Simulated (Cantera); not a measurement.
A closed system holds: 1 mol SiC, 0.0014 mol O2, a varied amount of H2, equilibrated at 0.120 Torr.

Points: T (K) = 1023, 1123, 1223, 1323, 1423, 1523, 1623, 1723, 1823, 1923, 2023, 2123, 2223; n(H2) (mol) = 88, 200, 310, 420, 530, 640, 750.

Cantera's Mixture.equilibrate('TP', solver="vcs", rtol=1e-11, max_steps=5000) on the NASA tables stopped like this:

```
ERROR: FAILURE its = 5001!

*******************************************************************************
CanteraError thrown by MultiPhase::equilibrate:
VCS solver failed. Return code: -1
*******************************************************************************
```

Question: What got this run through?

Answer: Several could match; the one computed here: The failure is numerical, not chemical. The same input converged with solver="gibbs", rtol=1e-10, max_steps=50000, and the result passed a check of the equilibrium conditions:
```
   1023         88  SiC(b) + SiO2(hqz)
   1023        200  SiC(b) + SiO2(hqz)
   1023        310  SiC(b) + SiO2(hqz)
   1023        420  SiC(b) + SiO2(hqz)
   1023        530  SiC(b) + SiO2(hqz)
   1023        640  SiC(b) + SiO2(hqz)
   1023        750  SiC(b) + SiO2(hqz)
   1123         88  SiC(b)
   1123        200  SiC(b)
   1123        310  SiC(b)
   1123        420  SiC(b)
   1123        530  SiC(b)
   1123        640  SiC(b)
   1123        750  SiC(b)
   1223         88  SiC(b)
   1223        200  SiC(b)
   1223        310  SiC(b)
   1223        420  SiC(b)
   1223        530  SiC(b)
   1223        640  SiC(b)
   1223        750  SiC(b)
   1323         88  SiC(b)
   1323        200  SiC(b)
   1323        310  SiC(b)
   1323        420  SiC(b)
   1323        530  SiC(b)
   1323        640  SiC(b)
   1323        750  SiC(b)
   1423         88  SiC(b)
   1423        200  SiC(b)
   1423        310  SiC(b)
   1423        420  SiC(b)
   1423        530  SiC(b)
   1423        640  SiC(b)
   1423        750  SiC(b)
   1523         88  SiC(b)
   1523        200  SiC(b)
   1523        310  SiC(b)
   1523        420  SiC(b)
   1523        530  SiC(b)
   1523        640  SiC(b)
   1523        750  SiC(b)
   1623         88  SiC(b)
   1623        200  SiC(b)
   1623        310  SiC(b)
   1623        420  SiC(b)
   1623        530  SiC(b)
   1623        640  SiC(b)
   1623        750  SiC(b)
   1723         88  SiC(b)
   1723        200  SiC(b)
   1723        310  SiC(b)
   1723        420  SiC(b)
   1723        530  SiC(b)
   1723        640  SiC(b)
   1723        750  SiC(b)
   1823         88  C(gr) + SiC(b)
   1823        200  C(gr) + SiC(b)
   1823        310  C(gr) + SiC(b)
   1823        420  C(gr) + SiC(b)
   1823        530  C(gr) + SiC(b)
   1823        640  C(gr) + SiC(b)
   1823        750  C(gr) + SiC(b)
   1923         88  C(gr) + SiC(b)
   1923        200  C(gr) + SiC(b)
   1923        310  C(gr)
   1923        420  C(gr)
   1923        530  C(gr)
   1923        640  C(gr)
   1923        750  C(gr)
   2023         88  C(gr)
   2023        200  C(gr)
   2023        310  C(gr)
   2023        420  C(gr)
   2023        530  C(gr)
   2023        640  gas only
   2023        750  gas only
   2123         88  C(gr)
   2123        200  C(gr)
   2123        310  gas only
   2123        420  gas only
   2123        530  gas only
   2123        640  gas only
   2123        750  gas only
   2223         88  C(gr)
   2223        200  gas only
   2223        310  gas only
   2223        420  gas only
   2223        530  gas only
   2223        640  gas only
   2223        750  gas only
```

The gas is ideal and each condensed phase is pure. Mutual solubility and eutectic melting of coexisting phases are not modelled.
